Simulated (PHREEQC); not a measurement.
A solution holds 4.4 mol/kgw LiCl and 0.29 mol/kgw Na2SO4, at 35 °C. Closed to the air; pH follows from the charge balance.

Computed with PHREEQC (Pitzer model, pitzer.dat).

Give the saturation index SI = log(IAP/K) of Halite (NaCl), Thenardite (Na2SO4), Mirabilite (Na2SO4:10H2O), before anything precipitates. Which could form?

Halite -1.05; Thenardite -2.08; Mirabilite -2.71. All of them are undersaturated.
